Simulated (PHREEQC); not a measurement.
## Copper plating or etch bath: speciation

A solution holds 0.018 mmol/kgw Cu(NO3)2, 0.00095 mmol/kgw HBF4 and 0.052 mmol/kgw FeCl3, at 25 °C. Closed to the air; pH follows from the charge balance.

All values are PHREEQC results (ion-association model, phreeqc.dat), not measurements.

Q: Give the saturation index SI = log(IAP/K) of Hematite (Fe2O3), Goethite (FeOOH), Fe(OH)3(a) (Fe(OH)3), before anything precipitates. Which could form?

A: Hematite +14.59; Goethite +6.29; Fe(OH)3(a) +0.40. Supersaturated: Hematite, Goethite, Fe(OH)3(a). (pH 4.03.)

Real BF4- forms and hydrolyses slowly; the run takes it at equilibrium. Fluoro complexes past AlF4- and FeF3 are missing from the database.

A positive SI says that a solid can form, not how fast.
